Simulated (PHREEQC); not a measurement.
PHREEQC input (ion-association model, phreeqc.dat):

```
SOLUTION 1
  temp 80
  units mol/kgw
  pH 7 charge
  S(6) 0.18839
  Cu(2) 0.00039
  Mg 0.094
  C(4) 1 CO2(g) -2
END
```

Output:

```
Initial solution 1.

-----------------------------Solution composition------------------------------

	Elements           Molality       Moles

	C(4)              1.199e-04   1.199e-04  Equilibrium with CO2(g)
	Cu(2)             3.900e-04   3.900e-04
	Mg                9.400e-02   9.400e-02
	S(6)              1.884e-01   1.884e-01

----------------------------Description of solution----------------------------

                                       pH  =   1.303      Charge balance
                                       pe  =   4.000
    Specific Conductance (µS/cm,  80°C)  = 66207
                        Density (g/cm³)  =   0.98724
                               Volume (L)  =   1.03379
                        Activity of water  =   0.995
                 Ionic strength (mol/kgw)  =   2.267e-01
                       Mass of water (kg)  =   1.000e+00
                 Total alkalinity (eq/kg)  =  -1.880e-01
                       Total CO2 (mol/kg)  =   1.199e-04
                       Temperature (°C)  =  80.00
                  Electrical balance (eq)  =   2.260e-11
 Percent error, 100*(Cat-|An|)/(Cat+|An|)  =   0.00
                               Iterations  =  17
                                  Total H  = 1.112004e+02
                                  Total O  = 5.626002e+01

----------------------------Distribution of species----------------------------

                                               Log       Log       Log    mole V
   Species          Molality    Activity  Molality  Activity     Gamma  cm³/mol

   H+              6.421e-02   4.973e-02    -1.192    -1.303    -0.111      0.00
   OH-             7.698e-12   5.158e-12   -11.114   -11.288    -0.174     -3.70
   H2O             5.551e+01   9.949e-01     1.744    -0.002     0.000     18.54
C(4)          1.199e-04
   CO2             1.199e-04   1.263e-04    -3.921    -3.899     0.023     37.40
   HCO3-           1.621e-09   1.160e-09    -8.790    -8.936    -0.145     26.58
   (CO2)2          1.050e-09   1.106e-09    -8.979    -8.956     0.023     74.80
   MgHCO3+         4.556e-10   3.113e-10    -9.341    -9.507    -0.165      6.19
   CuHCO3+         6.643e-11   4.753e-11   -10.178   -10.323    -0.145     (0)
   CuCO3           7.280e-16   7.670e-16   -15.138   -15.115     0.023     (0)
   MgCO3           5.173e-17   5.450e-17   -16.286   -16.264     0.023    -17.08
   CO3-2           6.668e-18   1.746e-18   -17.176   -17.758    -0.582     -6.79
   Cu(CO3)2-2      6.435e-30   1.686e-30   -29.191   -29.773    -0.582     (0)
Cu(2)         3.900e-04
   Cu+2            2.924e-04   8.178e-05    -3.534    -4.087    -0.553    -26.87
   CuSO4           9.764e-05   1.029e-04    -4.010    -3.988     0.023     16.92
   CuHCO3+         6.643e-11   4.753e-11   -10.178   -10.323    -0.145     (0)
   CuOH+           2.395e-11   1.636e-11   -10.621   -10.786    -0.165     (0)
   Cu2(OH)2+2      4.493e-14   1.178e-14   -13.347   -13.929    -0.582     (0)
   CuCO3           7.280e-16   7.670e-16   -15.138   -15.115     0.023     (0)
   Cu(OH)2         6.492e-16   6.840e-16   -15.188   -15.165     0.023     (0)
   Cu(OH)3-        1.152e-27   8.246e-28   -26.938   -27.084    -0.145     (0)
   Cu(CO3)2-2      6.435e-30   1.686e-30   -29.191   -29.773    -0.582     (0)
   Cu(OH)4-2       1.256e-38   3.292e-39   -37.901   -38.483    -0.582     (0)
H(0)          2.093e-14
   H2              1.046e-14   1.102e-14   -13.980   -13.958     0.023     28.57
Mg            9.400e-02
   Mg+2            4.778e-02   1.405e-02    -1.321    -1.852    -0.532    -22.64
   MgSO4           4.622e-02   4.870e-02    -1.335    -1.312     0.023      7.00
   MgHCO3+         4.556e-10   3.113e-10    -9.341    -9.507    -0.165      6.19
   MgOH+           9.179e-11   6.760e-11   -10.037   -10.170    -0.133     (0)
   MgCO3           5.173e-17   5.450e-17   -16.286   -16.264     0.023    -17.08
O(0)          0.000e+00
   O2              0.000e+00   0.000e+00   -49.506   -49.484     0.023     33.17
S(6)          1.884e-01
   HSO4-           1.238e-01   8.857e-02    -0.907    -1.053    -0.145     41.94
   MgSO4           4.622e-02   4.870e-02    -1.335    -1.312     0.023      7.00
   SO4-2           1.828e-02   4.471e-03    -1.738    -2.350    -0.612     17.82
   CuSO4           9.764e-05   1.029e-04    -4.010    -3.988     0.023     16.92

------------------------------Saturation indices-------------------------------

  Phase               SI** log IAP   log K(353 K,   1 atm)

  CO2(g)           -2.00     -3.90   -1.90  CO2	 Pressure   0.0 atm, phi 1.000
  H2(g)           -10.83    -13.96   -3.13  H2
  H2O(g)           -0.34     -0.00    0.33  H2O
  O2(g)           -46.38    -49.48   -3.11  O2

**For a gas, SI = log10(fugacity). Fugacity = pressure * phi / 1 atm.
  For ideal gases, phi = 1.
```

No solid was allowed to form. Species that the database lacks are ignored. Away from 25 °C the constants follow the database's enthalpies or fits; those with neither stay at their 25 °C values. Rows of some solids may be left out of the saturation table. The pe isn't typed and stays at its default of 4, so the indices of metals, sulfur and redox gases mean little. Solids whose constants lack an enthalpy keep their 25 °C log K in the table.
